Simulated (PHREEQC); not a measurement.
Dissolve 0.026 mol/kgw H3PO4, 0.0075 mol/kgw HCl and 1.5e-06 mol/kgw H4SiO4 at 25 °C. It is in equilibrium with CO2 at log p = -3.4 (atm). Otherwise closed; pH follows from the charge balance.

Equilibrium calculation in PHREEQC: ion-association model, phreeqc.dat.

```csv
quantity,before,after
ionic strength (mol/kgw),0.0164,0.00971
H3PO4 (mol/kgw),0.0171,0.00704
H2PO4- (mol/kgw),0.00893,0.00596
HCO3- (mol/kgw),4.62e-10,7.49e-10
SI of Quartz (SiO2),-1.84,-2.14
```

Task: Name the change that produced these shifts.
A) H4SiO4 from 1.5e-06 to 7.5e-07 mol/kgw
B) diluted 2-fold with water
C) H4SiO4 replaced by Na2SiO3 at the same molality
D) diluted 10-fold with water
E) temperature from 25 to 70 °C

Result: B, diluted 2-fold with water

No solid was allowed to form.
